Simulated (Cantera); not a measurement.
An isothermal, constant-pressure homogeneous reactor starts with 30.5 % CH4, 33.5 % CO2, 33.5 % H2, 2.47 % N2, at 1525 K and 100.0 Torr.

Detailed kinetics in Cantera: GRI-Mech 3.0 (53 species, 325 reactions).

x: mole fraction; the columns are a selection and need not sum to one.

```
t (s)      x CH4   x CO2   x H2     x CH2   x CH2CO
--------  ------  ------  -----  --------  --------
1.00e-5    0.305   0.335  0.335    <1e-12    <1e-12
3.03e-5    0.305   0.335  0.335    <1e-12    <1e-12
9.18e-5    0.305   0.335  0.335  7.27e-12    <1e-12
0.000278   0.305   0.335  0.335  6.88e-11    <1e-12
0.000843   0.305   0.335  0.335  5.95e-10  1.13e-12
0.00256    0.305   0.335  0.335       [?]  7.57e-11
0.00775    0.304   0.334  0.335       [?]   2.73e-9
0.0235     0.301   0.331  0.334   1.40e-8   4.24e-8
0.0711     0.291   0.319  0.333   1.41e-8   3.32e-7
0.216      0.264   0.286  0.331   1.40e-8   1.76e-6
0.653      0.200   0.205  0.325   1.44e-8   7.61e-6
1.98       0.102  0.0891  0.328   1.53e-8   2.18e-5
6.00      0.0372  0.0455  0.381       [?]   2.35e-5
```

Q: Fill in the missing entries.

A: 
- 0.00256, x CH2: 3.61e-9
- 0.00775, x CH2: 1.03e-8
- 6.00, x CH2: 1.17e-8
